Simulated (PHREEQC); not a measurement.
Model water analysis in mg/kgw, 25 °C, pH 3.08, pe 9.8:

| constituent | mg/kgw |
|---|---|
| Na | 1940 |
| K | 0.0545 |
| Ca | 11.5 |
| Mg | 427 |
| Cl | 539 |
| S(6) as SO4 | 5060 |
| Cu(2) | 10.3 |
| Ba | 2.75 |
| Sr | 1.04 |
| Pb | 5.85 |
| Si as SiO2 | 1.18 |

Valence states are taken as typed.

Equilibrium calculation in PHREEQC: ion-association model, phreeqc.dat.

Question: The ionic strength comes out as 0.143 mol/kgw. What activity coefficients do Pb+2, SO4-2, Cl-, PbCl+, Ca+2 get?

Answer: Pb+2 0.34, SO4-2 0.33, Cl- 0.74, PbCl+ 0.76, Ca+2 0.35.

This is a speciation only: nothing precipitates in the calculation. Examples of supersaturated solids here: Barite, Anglesite. Others may be too. Species that the database lacks are ignored.
